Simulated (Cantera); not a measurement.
Adiabatic ignition

An adiabatic, constant-pressure homogeneous reactor starts with C₂H₄ : O₂ : N₂ = 1 : 2 : 7.52 (molar parts), equivalence ratio 1.5, at 1773 K and 1.58 atm.

Model: GRI-Mech 3.0 (53 species, 325 reactions), integrated in Cantera. GRI-Mech 3.0 was tuned for natural gas; its chemistry of ethylene as a main component is partial and can be far from experiment.

```
t (s)     T (K)  x C₂H₄     x O₂      x H     x C₂H     x CO₂     x CH₄    x C₂H₂
--------  -----  ------  -------  -------  --------  --------  --------  --------
2.00e-6    1773  0.0949    0.190  4.16e-6  2.14e-10   1.54e-8   2.26e-7  0.000117
5.97e-6    1848  0.0692    0.166  0.00189   7.01e-6  0.000670  0.000433   0.00423
1.78e-5    2942  <1e-12  0.00619   0.0329    <1e-12    0.0342    <1e-12    <1e-12
5.32e-5    2975  <1e-12  0.00562   0.0305    <1e-12    0.0346    <1e-12    <1e-12
0.000159   2999  <1e-12  0.00494   0.0283    <1e-12    0.0347    <1e-12    <1e-12
0.000474   2997  <1e-12  0.00452   0.0278    <1e-12    0.0343    <1e-12    <1e-12
0.00141    2995  <1e-12  0.00443   0.0277    <1e-12    0.0342    <1e-12    <1e-12
0.00422    2995  <1e-12  0.00443   0.0277    <1e-12    0.0342    <1e-12    <1e-12
0.0126     2995  <1e-12  0.00443   0.0277    <1e-12    0.0342    <1e-12    <1e-12
0.0376     2995  <1e-12  0.00443   0.0277    <1e-12    0.0342    <1e-12    <1e-12
0.112      2995  <1e-12  0.00443   0.0277    <1e-12    0.0342    <1e-12    <1e-12
0.335      2995  <1e-12  0.00443   0.0277    <1e-12    0.0342    <1e-12    <1e-12
1.00       2995  <1e-12  0.00443   0.0277    <1e-12    0.0342    <1e-12    <1e-12
```
x: mole fraction; the columns are a selection and need not sum to one.

```json
{
  "time_of_steepest_temperature_rise": "8.50 µs",
  "temperature at 1.00 s": "2995 K",
  "equilibrium_temperature": "2995 K",
  "x(C₂H₄) at 1.00 s": "<1e-12 (gas-phase equilibrium <1e-12)",
  "x(O₂) at 1.00 s": "0.00443 (gas-phase equilibrium 0.00443)",
  "x(H) at 1.00 s": "0.0277 (gas-phase equilibrium 0.0277)"
}
```
